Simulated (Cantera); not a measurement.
A perfectly stirred reactor is fed with C2H4 : O2 : N2 = 0.0075 : 0.04 : 1 (molar parts), at 1.00 atm; it is held at 1375 K, and followed from long to short residence time.

Computed with Cantera and GRI-Mech 3.0 (53 species, 325 reactions). GRI-Mech 3.0 was tuned for natural gas; its chemistry of ethylene as a main component is partial and can be far from experiment. The temperature is held fixed by assumption; the heat of reaction is taken as removed at once.

Problem. What does this change do: 0.026 parts H2O added?

Solution. 
| quantity | before | after |
|---|---|---|
| x(C2H4) at τ = 6.10 s | 8.16e-7 | 7.76e-7 |
| x(O2) at τ = 6.10 s | 0.0167 | 0.0163 |
| x(N2O) at τ = 6.10 s | 5.99e-7 | 3.93e-7 |
| x(CO) at τ = 6.10 s | 2.48e-5 | 1.85e-5 |
| x(HO2) at τ = 6.10 s | 2.22e-7 | 1.85e-7 |
| x(C2H4) at τ = 0.110 s | 6.51e-6 | 7.62e-6 |
| x(O2) at τ = 0.110 s | 0.0169 | 0.0164 |
| x(N2O) at τ = 0.110 s | 6.98e-7 | 5.68e-7 |
| x(CO) at τ = 0.110 s | 0.000356 | 0.000269 |
| x(HO2) at τ = 0.110 s | 1.97e-6 | 1.92e-6 |
